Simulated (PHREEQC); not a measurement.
Part of a PHREEQC output (ion-association model, wateq4f.dat) (species under 1e-09 mol/kgw left out):

```
Initial solution 1.

-----------------------------Solution composition------------------------------

	Elements           Molality       Moles

	B                 1.200e-02   1.200e-02
	Cl                5.000e-05   5.000e-05
	Cu(2)             2.900e-03   2.900e-03
	F                 4.800e-02   4.800e-02
	K                 5.000e-05   5.000e-05
	S(6)              2.900e-03   2.900e-03

----------------------------Description of solution----------------------------

                                       pH  =   2.159      Charge balance
                                       pe  =   4.000
                        Activity of water  =   0.999
                 Ionic strength (mol/kgw)  =   1.681e-02
                       Mass of water (kg)  =   1.000e+00
                 Total alkalinity (eq/kg)  =  -4.800e-02
                       Temperature (°C)  =  75.00
                  Electrical balance (eq)  =  -2.209e-15
 Percent error, 100*(Cat-|An|)/(Cat+|An|)  =  -0.00
                               Iterations  =  10
                                  Total H  = 1.110461e+02
                                  Total O  = 5.552864e+01

----------------------------Distribution of species----------------------------

                                               Log       Log       Log    mole V
   Species          Molality    Activity  Molality  Activity     Gamma  cm³/mol

   H+              7.828e-03   6.936e-03    -2.106    -2.159    -0.053      0.00
   H2O             5.551e+01   9.993e-01     1.744    -0.000     0.000     18.48
B             1.200e-02
   BF4-            7.860e-03   6.752e-03    -2.105    -2.171    -0.066     (0)
   H3BO3           3.154e-03   3.167e-03    -2.501    -2.499     0.002     (0)
   BF3OH-          6.148e-04   5.281e-04    -3.211    -3.277    -0.066     (0)
   BF2(OH)2-       3.696e-04   3.175e-04    -3.432    -3.498    -0.066     (0)
   BF(OH)3-        1.099e-06   9.442e-07    -5.959    -6.025    -0.066     (0)
Cl            5.000e-05
   Cl-             4.837e-05   4.182e-05    -4.315    -4.379    -0.063     (0)
   CuCl+           1.629e-06   1.411e-06    -5.788    -5.850    -0.062     (0)
Cu(2)         2.900e-03
   Cu+2            2.627e-03   1.540e-03    -2.580    -2.812    -0.232     (0)
   CuSO4           2.480e-04   2.490e-04    -3.606    -3.604     0.002     (0)
   CuF+            2.290e-05   1.986e-05    -4.640    -4.702    -0.062     (0)
   CuCl+           1.629e-06   1.411e-06    -5.788    -5.850    -0.062     (0)
   CuOH+           2.561e-09   2.219e-09    -8.592    -8.654    -0.062     (0)
F             4.800e-02
   HF              1.321e-02   1.326e-02    -1.879    -1.878     0.002     (0)
   BF4-            7.860e-03   6.752e-03    -2.105    -2.171    -0.066     (0)
   BF3OH-          6.148e-04   5.281e-04    -3.211    -3.277    -0.066     (0)
   F-              5.536e-04   4.783e-04    -3.257    -3.320    -0.063     (0)
   BF2(OH)2-       3.696e-04   3.175e-04    -3.432    -3.498    -0.066     (0)
   H2F2            6.427e-05   6.452e-05    -4.192    -4.190     0.002     (0)
   HF2-            3.184e-05   2.751e-05    -4.497    -4.560    -0.063     (0)
   CuF+            2.290e-05   1.986e-05    -4.640    -4.702    -0.062     (0)
   BF(OH)3-        1.099e-06   9.442e-07    -5.959    -6.025    -0.066     (0)
K             5.000e-05
   K+              4.957e-05   4.285e-05    -4.305    -4.368    -0.063     (0)
   KSO4-           4.291e-07   3.744e-07    -6.367    -6.427    -0.059     (0)
S(6)          2.900e-03
   HSO4-           1.626e-03   1.412e-03    -2.789    -2.850    -0.061     (0)
   SO4-2           1.026e-03   5.890e-04    -2.989    -3.230    -0.241     (0)
   CuSO4           2.480e-04   2.490e-04    -3.606    -3.604     0.002     (0)
   KSO4-           4.291e-07   3.744e-07    -6.367    -6.427    -0.059     (0)

------------------------------Saturation indices-------------------------------

  Phase               SI** log IAP   log K(348 K,   1 atm)

  Antlerite       -11.32     -3.03    8.29  Cu3(OH)4SO4
  Atacamite        -8.90     -3.53    5.37  Cu2(OH)3Cl
  Brochantite     -16.87     -1.53   15.34  Cu4(OH)6SO4
  Chalcanthite     -3.56     -6.04   -2.49  CuSO4:5H2O
  Cu(OH)2          -5.53      1.50    7.03  Cu(OH)2
  CuF2             -7.43     -9.45   -2.02  CuF2
  CuF2:2H2O        -4.52     -9.45   -4.93  CuF2:2H2O
  CuOCuSO4        -12.32     -4.54    7.79  CuO:CuSO4
  CuSO4            -7.14     -6.04    1.10  CuSO4
  H2(g)           -12.32    -15.65   -3.34  H2
  H2O(g)           -0.40     -0.00    0.40  H2O
  Langite         -14.15     -1.53   12.62  Cu4(OH)6SO4:H2O
  Melanothallite  -14.00    -11.57    2.43  CuCl2
  O2(g)           -44.16    -47.26   -3.10  O2
  Tenorite         -4.51      1.51    6.02  CuO

**For a gas, SI = log10(fugacity). Fugacity = pressure * phi / 1 atm.
  For ideal gases, phi = 1.
```

Task: What share of the B does its main species hold, and what mean charge does dissolved B carry?

Result: BF4- holds 66 % of the B; over all its species the charge per B is -0.74.

Precipitation was switched off in this run. Complexes and solids missing from the database can't appear. At this temperature some constants are extrapolated from 25 °C, and those without enthalpy data are left unchanged. Real BF4- forms and hydrolyses slowly; the run takes it at equilibrium. Rows of some solids may be left out of the saturation table. The pe isn't typed and stays at its default of 4, so the indices of metals, sulfur and redox gases mean little. Solids whose constants lack an enthalpy keep their 25 °C log K in the table.
